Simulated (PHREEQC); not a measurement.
Solution (86 °C): 22 mmol/kgw HF, 0.34 mmol/kgw NH4F and 0.57 mmol/kgw H2SiF6. Closed to the air; pH follows from the charge balance.

Computed with PHREEQC (ion-association model, wateq4f.dat).

Problem. Give the saturation index SI = log(IAP/K) of Quartz (SiO2), Chalcedony (SiO2), SiO2(a) (SiO2), before anything precipitates. Which could form?

Solution. Quartz -1.17; Chalcedony -1.44; SiO2(a) -2.11. All of them are undersaturated. (pH 2.61.)

At this temperature some constants are extrapolated from 25 °C, and those without enthalpy data are left unchanged. SiF6-2 is the database's only silicon fluoride.

A positive SI says that a solid can form, not how fast.
